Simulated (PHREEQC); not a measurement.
PHREEQC input (ion-association model, phreeqc.dat):

```
SOLUTION 1
  temp 45
  units mol/kgw
  pH 7 charge
  N(5) 0.22
  Cu(2) 0.11
END
```

Output (species under 1e-08 mol/kgw left out):

```
Initial solution 1.

-----------------------------Solution composition------------------------------

	Elements           Molality       Moles

	Cu(2)             1.100e-01   1.100e-01
	N(5)              2.200e-01   2.200e-01

----------------------------Description of solution----------------------------

                                       pH  =   3.948      Charge balance
                                       pe  =   4.000
    Specific Conductance (µS/cm,  45°C)  = 27396
                        Density (g/cm³)  =   1.00656
                               Volume (L)  =   1.01399
                        Activity of water  =   0.994
                 Ionic strength (mol/kgw)  =   3.299e-01
                       Mass of water (kg)  =   1.000e+00
                 Total alkalinity (eq/kg)  =  -5.177e-17
                       Temperature (°C)  =  45.00
                  Electrical balance (eq)  =   2.294e-13
 Percent error, 100*(Cat-|An|)/(Cat+|An|)  =   0.00
                               Iterations  =   7
                                  Total H  = 1.110127e+02
                                  Total O  = 5.616636e+01

----------------------------Distribution of species----------------------------

                                               Log       Log       Log    mole V
   Species          Molality    Activity  Molality  Activity     Gamma  cm³/mol

   H+              1.458e-04   1.127e-04    -3.836    -3.948    -0.112      0.00
   H2O             5.551e+01   9.944e-01     1.744    -0.002     0.000     18.19
Cu(2)         1.100e-01
   Cu+2            1.099e-01   2.975e-02    -0.959    -1.526    -0.567    -25.76
   Cu2(OH)2+2      7.090e-05   1.940e-05    -4.149    -4.712    -0.563     (0)
   CuOH+           3.907e-06   2.626e-06    -5.408    -5.581    -0.172     (0)
   Cu(OH)2         4.488e-08   4.843e-08    -7.348    -7.315     0.033     (0)
N(5)          2.200e-01
   NO3-            2.200e-01   1.409e-01    -0.658    -0.851    -0.193     31.48

------------------------------Saturation indices-------------------------------

  Phase               SI** log IAP   log K(318 K,   1 atm)

  H2(g)           -15.99    -19.13   -3.13  H2
  H2O(g)           -1.03     -0.00    1.03  H2O
  O2(g)           -45.07    -48.08   -3.01  O2

**For a gas, SI = log10(fugacity). Fugacity = pressure * phi / 1 atm.
  For ideal gases, phi = 1.
```

This is a speciation only: nothing precipitates in the calculation. Constants without temperature data keep their 25 °C values here. Rows of some solids may be left out of the saturation table. The pe isn't typed and stays at its default of 4, so the indices of metals, sulfur and redox gases mean little. Solids whose constants lack an enthalpy keep their 25 °C log K in the table.
